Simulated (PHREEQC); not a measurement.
PHREEQC input (ion-association model, phreeqc.dat):

```
SOLUTION_MASTER_SPECIES
  Tma  Tma+  0  Tma  74.145  # tetramethylammonium, taken as a free cation
SOLUTION_SPECIES
  Tma+ = Tma+
    -log_k 0
    -gamma 4.0 0
SOLUTION 1
  temp 25
  units mol/kgw
  pH 7 charge
  Tma 0.0036
  P 0.049
  K 0.049
END
```

Output:

```
Initial solution 1.

-----------------------------Solution composition------------------------------

	Elements           Molality       Moles

	K                 4.900e-02   4.900e-02
	P                 4.900e-02   4.900e-02
	Tma               3.600e-03   3.600e-03

----------------------------Description of solution----------------------------

                                       pH  =   5.827      Charge balance
                                       pe  =   4.000
    Specific Conductance (µS/cm,  25°C)  = 4626
                        Density (g/cm³)  =   1.00196
                               Volume (L)  =   1.00496
                        Activity of water  =   0.998
                 Ionic strength (mol/kgw)  =   5.592e-02
                       Mass of water (kg)  =   1.000e+00
                 Total alkalinity (eq/kg)  =   3.600e-03
                       Temperature (°C)  =  25.00
                  Electrical balance (eq)  =  -1.453e-16
 Percent error, 100*(Cat-|An|)/(Cat+|An|)  =  -0.00
                               Iterations  =   8
                                  Total H  = 1.111068e+02
                                  Total O  = 5.570222e+01

----------------------------Distribution of species----------------------------

                                               Log       Log       Log    mole V
   Species          Molality    Activity  Molality  Activity     Gamma  cm³/mol

   H+              1.753e-06   1.488e-06    -5.756    -5.827    -0.071      0.00
   OH-             8.445e-09   6.788e-09    -8.073    -8.168    -0.095     -3.85
   H2O             5.551e+01   9.983e-01     1.744    -0.001     0.000     18.07
H(0)          3.097e-23
   H2              1.548e-23   1.568e-23   -22.810   -22.805     0.006     28.61
K             4.900e-02
   K+              4.885e-02   3.935e-02    -1.311    -1.405    -0.094      9.18
   KHPO4-          1.452e-04   1.194e-04    -3.838    -3.923    -0.085     38.37
O(0)          0.000e+00
   O2              0.000e+00   0.000e+00   -46.778   -46.772     0.006     30.40
P             4.900e-02
   H2PO4-          4.538e-02   3.732e-02    -1.343    -1.428    -0.085     33.46
   HPO4-2          3.465e-03   1.557e-03    -2.460    -2.808    -0.347      7.48
   KHPO4-          1.452e-04   1.194e-04    -3.838    -3.923    -0.085     38.37
   H3PO4           8.074e-06   8.178e-06    -5.093    -5.087     0.006     47.41
   PO4-3           3.174e-09   4.714e-10    -8.498    -9.327    -0.828    -21.55
Tma           3.600e-03
   Tma+            3.600e-03   2.913e-03    -2.444    -2.536    -0.092     (0)

------------------------------Saturation indices-------------------------------

  Phase               SI** log IAP   log K(298 K,   1 atm)

  H2(g)           -19.70    -22.80   -3.10  H2
  H2O(g)           -1.50     -0.00    1.50  H2O
  O2(g)           -43.88    -46.77   -2.89  O2

**For a gas, SI = log10(fugacity). Fugacity = pressure * phi / 1 atm.
  For ideal gases, phi = 1.
```

Precipitation was switched off in this run. Species that the database lacks are ignored. (CH3)4N+ isn't in the database: it is added as a free cation with an ion size of 4 Å. Rows of some solids may be left out of the saturation table. The pe isn't typed and stays at its default of 4, so the indices of metals, sulfur and redox gases mean little. The printed conductance leaves out ions that have no diffusion coefficient in the database.
